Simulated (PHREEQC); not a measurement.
PHREEQC input (ion-association model, phreeqc.dat):

```
SOLUTION 1
  temp 75
  units mmol/kgw
  pH 7 charge
  Cl 2.4
  S(6) 0.91
  Fe(2) 0.91
END
```

Output (species under 1e-08 mol/kgw left out):

```
Initial solution 1.

-----------------------------Solution composition------------------------------

	Elements           Molality       Moles

	Cl                2.400e-03   2.400e-03
	Fe(2)             9.100e-04   9.100e-04
	S(6)              9.100e-04   9.100e-04

----------------------------Description of solution----------------------------

                                       pH  =   2.708      Charge balance
                                       pe  =   4.000
    Specific Conductance (µS/cm,  75°C)  = 2450
                        Density (g/cm³)  =   0.97501
                               Volume (L)  =   1.02586
                        Activity of water  =   1.000
                 Ionic strength (mol/kgw)  =   5.108e-03
                       Mass of water (kg)  =   1.000e+00
                 Total alkalinity (eq/kg)  =  -2.400e-03
                       Temperature (°C)  =  75.00
                  Electrical balance (eq)  =   1.193e-17
 Percent error, 100*(Cat-|An|)/(Cat+|An|)  =   0.00
                               Iterations  =   7
                                  Total H  = 1.110148e+02
                                  Total O  = 5.550986e+01

----------------------------Distribution of species----------------------------

                                               Log       Log       Log    mole V
   Species          Molality    Activity  Molality  Activity     Gamma  cm³/mol

   H+              2.114e-03   1.959e-03    -2.675    -2.708    -0.033      0.00
   H2O             5.551e+01   9.999e-01     1.744    -0.000     0.000     18.48
Cl            2.400e-03
   Cl-             2.398e-03   2.202e-03    -2.620    -2.657    -0.037     17.63
   FeCl+           1.955e-06   1.797e-06    -5.709    -5.746    -0.037     (0)
Fe(2)         9.100e-04
   Fe+2            8.177e-04   5.910e-04    -3.087    -3.228    -0.141    -20.35
   FeSO4           8.834e-05   8.844e-05    -4.054    -4.053     0.001    -11.56
   FeHSO4+         2.014e-06   1.851e-06    -5.696    -5.733    -0.037     (0)
   FeCl+           1.955e-06   1.797e-06    -5.709    -5.746    -0.037     (0)
S(6)          9.100e-04
   SO4-2           5.361e-04   3.846e-04    -3.271    -3.415    -0.144     15.56
   HSO4-           2.835e-04   2.605e-04    -3.547    -3.584    -0.037     41.39
   FeSO4           8.834e-05   8.844e-05    -4.054    -4.053     0.001    -11.56
   FeHSO4+         2.014e-06   1.851e-06    -5.696    -5.733    -0.037     (0)

------------------------------Saturation indices-------------------------------

  Phase               SI** log IAP   log K(348 K,   1 atm)

  H2(g)           -13.62    -16.75   -3.13  H2
  H2O(g)           -0.42     -0.00    0.42  H2O
  Melanterite      -4.87     -6.64   -1.77  FeSO4:7H2O
  O2(g)           -41.96    -45.06   -3.10  O2

**For a gas, SI = log10(fugacity). Fugacity = pressure * phi / 1 atm.
  For ideal gases, phi = 1.
```

This is a speciation only: nothing precipitates in the calculation. Away from 25 °C the constants follow the database's enthalpies or fits; those with neither stay at their 25 °C values. Rows of some solids may be left out of the saturation table. The pe isn't typed and stays at its default of 4, so the indices of metals, sulfur and redox gases mean little. Solids whose constants lack an enthalpy keep their 25 °C log K in the table.
